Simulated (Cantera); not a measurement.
A closed system holds: 1 mol c-C4F8, 16 mol H2, at 3250 °C and 9.90 mbar.

Method: chemical equilibrium by Gibbs-energy minimisation in Cantera with the NASA 1993 tables (ideal gas, pure condensed phases). Candidate condensed phases: C, C6H6, C7H8, C8H18; 95 gas species. The feed counts by its element totals alone. Equilibrium is a limit: real reactors are often held back by kinetics, nucleation or transport.

Base state: H 0.704, HF 0.118, F 0.0907, C 0.0510, H2 0.0127, C3 0.0107, C2 0.00832, CF 0.00378 (mole fractions); condensed: gas only.

Q: What changes in the equilibrium state with this change: temperature from 3250 °C to 1702 °C?

A: 
```csv
species,before,after
H2,0.0127,0.591
HF,0.118,0.398
H,0.704,0.0106
C,0.0510,1.78e-9
C3,0.0107,1.50e-9
F,0.0907,2.64e-6
C2,0.00832,<1e-9
CF,0.00378,1.08e-8
CH,0.000123,<1e-9
C4,1.89e-5,<1e-9
"C(graphite), mol",0,3.98
```

Q: What changes in the equilibrium state with this change: c-C4F8 replaced by CHF3?

A: 
```json
[
 {"species": "H", "before": "0.704", "after": "0.868"},
 {"species": "HF", "before": "0.118", "after": "0.0534"},
 {"species": "F", "before": "0.0907", "after": "0.0334"},
 {"species": "C3", "before": "0.0107", "after": "0.000877"},
 {"species": "C", "before": "0.0510", "after": "0.0221"},
 {"species": "H2", "before": "0.0127", "after": "0.0193"},
 {"species": "C5", "before": "1.58e-5", "after": "2.45e-7"},
 {"species": "C4", "before": "1.89e-5", "after": "6.74e-7"},
 {"species": "CF", "before": "0.00378", "after": "0.000604"},
 {"species": "C2", "before": "0.00832", "after": "0.00157"}
]
```
